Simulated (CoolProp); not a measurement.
CF3OCH3 (HFE-143m) along the isotherm 420 K: density (kg/m³) from the reference equation and from simpler models built on Tc = 377.9 K, pc = 3645 kPa, ω = 0.289; each cubic takes its own stable root.

Values from CoolProp's reference Helmholtz-energy equation of state, Akasaka 2012.

```tsv
p (kPa)	phase	reference	ideal gas	van der Waals	Redlich-Kwong	Soave-Redlich-Kwong	Peng-Robinson
683	gas	20.56	19.57	20.48	20.55	20.48	20.62
1370	gas	43.60	39.25	43.25	43.56	43.22	43.81
2050	gas	69.36	58.73	68.67	69.31	68.35	69.78
2730	gas	99.01	78.21	98.10	99.00	96.82	99.59
3420	gas	134.5	97.98	134.2	134.8	130.2	134.9
4100	supercritical	177.1	117.5	180.4	178.3	168.9	176.4
4780	supercritical	230.4	136.9	246.9	233.9	215.0	226.2
5470	supercritical	299.2	156.7	333.7	305.0	270.2	285.9
```
